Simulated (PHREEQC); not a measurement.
Predominance of Pb at 40 °C: total Pb 9e-06 mol/kgw, in an inert sodium salt; pH is set by adding NaOH or an inert acid, and the ionic strength runs from 0.010 to 0.53 mol/kgw over the map. No CO2 enters from the air. The second axis is log10 of total S(6) in mol/kgw; Pb is present as Pb, under 0.21 atm of O2. Only these solids could form: Litharge, Anglesite, Larnakite.  Each point names the form that holds most of the Pb.

All values are PHREEQC results (ion-association model, wateq4f.dat), not measurements.

```
log total S(6) | pH from 1 to 9 in steps of 0.5
  -0.9 | ACCCCCCCCCCCCBBBB
 -1.32 | AACCCCCCCCCCBBBBB
 -1.73 | AAACCCCCCCCCBBBBB
 -2.15 | AAAAAAAAAAAABBBBB
 -2.57 | AAAAAAAAAAAABBBBB
 -2.98 | AAAAAAAAAAAABBBBB
  -3.4 | AAAAAAAAAAAAABBBB
 -3.82 | AAAAAAAAAAAAABBBB
 -4.23 | AAAAAAAAAAAAAABBB
 -4.65 | AAAAAAAAAAAAAADBB
 -5.07 | AAAAAAAAAAAAAADDD
 -5.48 | AAAAAAAAAAAAAADDD
  -5.9 | AAAAAAAAAAAAAADDD
```

Key: A = Pb+2, B = Larnakite (solid), C = PbSO4 (aq), D = PbOH+.

Phases and species missing from the database can't appear, and slow reactions may keep a real system off this map. Constants without temperature data keep their 25 °C values here.
